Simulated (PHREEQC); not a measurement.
Part of a PHREEQC output (ion-association model, wateq4f.dat) (species under 1e-09 mol/kgw left out):

```
Initial solution 1.

-----------------------------Solution composition------------------------------

	Elements           Molality       Moles

	Na                2.000e-04   2.000e-04
	Ni                2.550e-04   2.550e-04
	S(6)              4.636e-02   4.636e-02

----------------------------Description of solution----------------------------

                                       pH  =   1.306      Charge balance
                                       pe  =   4.000
                        Activity of water  =   0.998
                 Ionic strength (mol/kgw)  =   7.299e-02
                       Mass of water (kg)  =   1.000e+00
                 Total alkalinity (eq/kg)  =  -9.200e-02
                       Temperature (°C)  =  25.00
                  Electrical balance (eq)  =  -3.585e-14
 Percent error, 100*(Cat-|An|)/(Cat+|An|)  =  -0.00
                               Iterations  =   9
                                  Total H  = 1.111044e+02
                                  Total O  = 5.569164e+01

----------------------------Distribution of species----------------------------

                                               Log       Log       Log    mole V
   Species          Molality    Activity  Molality  Activity     Gamma  cm³/mol

   H+              5.900e-02   4.945e-02    -1.229    -1.306    -0.077      0.00
   H2O             5.551e+01   9.982e-01     1.744    -0.001     0.000     18.07
Na            2.000e-04
   Na+             1.947e-04   1.560e-04    -3.711    -3.807    -0.096     (0)
   NaSO4-          5.302e-06   4.278e-06    -5.276    -5.369    -0.093     (0)
Ni            2.550e-04
   Ni+2            1.785e-04   7.285e-05    -3.748    -4.138    -0.389     (0)
   NiSO4           7.643e-05   7.772e-05    -4.117    -4.109     0.007     (0)
   Ni(SO4)2-2      5.597e-08   2.284e-08    -7.252    -7.641    -0.389     (0)
S(6)          4.636e-02
   HSO4-           3.300e-02   2.631e-02    -1.481    -1.580    -0.098     (0)
   SO4-2           1.327e-02   5.472e-03    -1.877    -2.262    -0.385     (0)
   NiSO4           7.643e-05   7.772e-05    -4.117    -4.109     0.007     (0)
   NaSO4-          5.302e-06   4.278e-06    -5.276    -5.369    -0.093     (0)
   Ni(SO4)2-2      5.597e-08   2.284e-08    -7.252    -7.641    -0.389     (0)

------------------------------Saturation indices-------------------------------

  Phase               SI** log IAP   log K(298 K,   1 atm)

  Bunsenite       -13.98     -1.53   12.45  NiO
  H2(g)           -10.61    -13.76   -3.15  H2
  H2O(g)           -1.51     -0.00    1.51  H2O
  Mirabilite       -8.77     -9.88   -1.11  Na2SO4:10H2O
  Morenosite       -4.04     -6.40   -2.36  NiSO4:7H2O
  Ni(OH)2         -12.33     -1.53   10.80  Ni(OH)2
  Ni4(OH)6SO4     -42.98    -10.98   32.00  Ni4(OH)6SO4
  O2(g)           -61.97    -64.86   -2.89  O2
  Retgersite       -4.36     -6.40   -2.04  NiSO4:6H2O
  Thenardite       -9.70     -9.88   -0.18  Na2SO4

**For a gas, SI = log10(fugacity). Fugacity = pressure * phi / 1 atm.
  For ideal gases, phi = 1.
```

Q: What share of the Na does its main species hold, and what mean charge does dissolved Na carry?

A: Na+ holds 97 % of the Na; over all its species the charge per Na is 0.95.

Precipitation was switched off in this run. Rows of some solids may be left out of the saturation table. The pe isn't typed and stays at its default of 4, so the indices of metals, sulfur and redox gases mean little.
